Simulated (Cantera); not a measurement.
Input (Python, Cantera):

```python
import numpy as np
import cantera as ct

gas = ct.Solution("gri30.yaml")
gas.TPX = 1400, 500000, {'C2H4': 1, 'O2': 3.33, 'N2': 12.5}
reactor = ct.IdealGasConstPressureReactor(gas, energy="on", clone=False)
net = ct.ReactorNet([reactor])
net.rtol, net.atol = 1e-08, 1e-16
show = ['C2H4', 'O2', 'NO2', 'H2O', 'HCO', 'C2H2']
times = np.geomspace(5e-06, 6, 10)

steps = ct.SolutionArray(gas, extra=["t"])
rows = []
print(f"{'t/s':>10s}{'T/K':>9s}{'P/Pa':>11s}" + "".join(f"{s:>11s}" for s in show))
for t in times:
    while net.time < t:
        t_next = net.step()
        steps.append(gas.state, t=t_next)
    rows.append([np.interp(t, steps.t, y) for y in (steps.T, steps.P, *steps(*show).X.T)])
    print(f"{t:10.3e}{rows[-1][0]:9.1f}{rows[-1][1]:11.4g}" + "".join(f"{x:11.3e}" for x in rows[-1][2:]))
rate = np.gradient(steps.T, steps.t)
print("integrator steps:", len(steps.t))
if steps.T.max() > steps.T[0] + 200:
    print(f"time of steepest temperature rise: {steps.t[rate.argmax()]:.4e} s")
gas.TPX = 1400, 500000, {'C2H4': 1, 'O2': 3.33, 'N2': 12.5}
gas.equilibrate("HP")
print(f"equilibrium (HP): T = {gas.T:.1f} K  " + "  ".join(f"{s} {gas[s].X[0]:.3e}" for s in show))
```

Result:

```
       t/s      T/K       P/Pa       C2H4         O2        NO2        H2O        HCO       C2H2
 5.000e-06   1400.0      5e+05  5.942e-02  1.979e-01  4.106e-22  5.076e-08  8.500e-10  8.347e-07
 2.368e-05   2536.0      5e+05  2.017e-22  4.361e-02  6.095e-08  8.278e-02  2.958e-07  4.353e-18
 1.122e-04   2870.3      5e+05  4.393e-23  3.367e-02  1.913e-06  9.787e-02  6.528e-08  5.872e-18
 5.313e-04   2858.7      5e+05  4.748e-23  3.018e-02  6.270e-06  9.833e-02  6.423e-08  6.027e-18
 2.517e-03   2855.0      5e+05  4.871e-23  2.910e-02  7.540e-06  9.847e-02  6.395e-08  6.076e-18
 1.192e-02   2855.0      5e+05  4.871e-23  2.910e-02  7.541e-06  9.847e-02  6.395e-08  6.076e-18
 5.646e-02   2855.0      5e+05  4.871e-23  2.910e-02  7.541e-06  9.847e-02  6.395e-08  6.076e-18
 2.674e-01   2855.0      5e+05  4.871e-23  2.910e-02  7.541e-06  9.847e-02  6.395e-08  6.076e-18
 1.267e+00   2855.0      5e+05  4.871e-23  2.910e-02  7.541e-06  9.847e-02  6.395e-08  6.076e-18
 6.000e+00   2855.0      5e+05  4.871e-23  2.910e-02  7.541e-06  9.847e-02  6.395e-08  6.076e-18
integrator steps: 1642
time of steepest temperature rise: 1.9101e-05 s
equilibrium (HP): T = 2855.0 K  C2H4 5.444e-23  O2 2.910e-02  NO2 7.541e-06  H2O 9.847e-02  HCO 6.395e-08  C2H2 6.473e-18
```

Computed with Cantera and GRI-Mech 3.0 (53 species, 325 reactions). GRI-Mech 3.0 was tuned for natural gas; its chemistry of ethylene as a main component is partial and can be far from experiment.
